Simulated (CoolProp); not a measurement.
A simple Rankine cycle with diethyl ether: condensing at 292.15 K, boiler at 1.88 MPa, turbine inlet 466.2 K, turbine efficiency 0.8, pump efficiency 0.7, no recuperator. Each further row changes one setting.

The numbers come from the reference Helmholtz-energy equation of state, Thol 2014 in CoolProp.

```tsv
case	thermal efficiency (%)	net work (kJ/kg)	heat in (kJ/kg)	turbine exit temperature (K)	volume ratio over the turbine
as stated	17.8	118	661	387.8	34.6
turbine inlet 486.2 K	17.7	126	710	408.8	33.5
condensing temperature 284.15 K	19.0	[?]	679	381.9	47.6
boiler pressure 1.32 MPa	16.4	111	676	399.0	[?]
turbine efficiency 0.7	[?]	103	661	395.6	35.3
```

Question: Fill in the missing entries.

Answer: 
- condensing temperature 284.15 K, net work (kJ/kg): 129
- boiler pressure 1.32 MPa, volume ratio over the turbine: 23.0
- turbine efficiency 0.7, thermal efficiency (%): 15.5
